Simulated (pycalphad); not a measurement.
CALPHAD calculation (pycalphad, COST 507 light-alloy database (1999)), 1 atm. These are 1990s assessments: newer ones move some temperatures and phases. Phase fractions are per mole of atoms.

Give the equilibrium state of Mn-62.28Si (at.%) at 757 °C.


```
T = 1030.00 K, P = 101325 Pa, N = 1 mol of atoms
G = -62620 J/mol, H = -3738 J/mol, S = 57.17 J/(mol K)  (SER reference)
chemical potentials (J/mol): Mn -104320, Si -37364
phase             fraction      x(Mn)      x(Si)
MN11SI19            0.9210     0.3667     0.6333
MNSI                0.0790     0.5000     0.5000
```

Give the equilibrium state of Mn-62.28Si (at.%) at 1157 °C.

LIQUID, fraction 0.915, with 63.4 Si at.%; MNSI, fraction 0.085, with 50.0 Si at.%.

Database names, with the compositions (at.%) that they take in these runs: MNSI: Mn 50 Si 50; MN11SI19: Si 63 Mn 37.
